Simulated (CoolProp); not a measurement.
A single-stage vapour-compression cycle with acetone: evaporating at 287.15 K (dew point), condensing at 317.15 K (bubble point), superheat 0 K, subcooling 0 K, compressor efficiency 0.6, no pressure losses. Each further row changes one setting.

Model: reference Helmholtz-energy equation of state, Lemmon 2006, in CoolProp. It is a short technical equation, of lower accuracy than the large ones.

```json
[
 {"case": "as stated", "cooling COP": "5.32", "pressure ratio": "3.52", "discharge temperature (K)": "354.7", "refrigerating effect (kJ/kg)": "481", "volumetric capacity (kJ/m³)": "223"},
 {"case": "evaporating temperature 292.15 K", "cooling COP": "6.58", "pressure ratio": "2.79", "discharge temperature (K)": "347.6", "refrigerating effect (kJ/kg)": "486", "volumetric capacity (kJ/m³)": "280"},
 {"case": "condensing temperature 312.15 K", "cooling COP": "6.47", "pressure ratio": "2.91", "discharge temperature (K)": "344.5", "refrigerating effect (kJ/kg)": "491", "volumetric capacity (kJ/m³)": "228"},
 {"case": "subcooling 5 K", "cooling COP": "5.44", "pressure ratio": "3.52", "discharge temperature (K)": "354.7", "refrigerating effect (kJ/kg)": "491", "volumetric capacity (kJ/m³)": "228"},
 {"case": "superheat 10 K", "cooling COP": "5.27", "pressure ratio": "3.52", "discharge temperature (K)": "365.7", "refrigerating effect (kJ/kg)": "494", "volumetric capacity (kJ/m³)": "221"},
 {"case": "compressor efficiency 0.5", "cooling COP": "4.43", "pressure ratio": "3.52", "discharge temperature (K)": "366.5", "refrigerating effect (kJ/kg)": "481", "volumetric capacity (kJ/m³)": "223"}
]
```
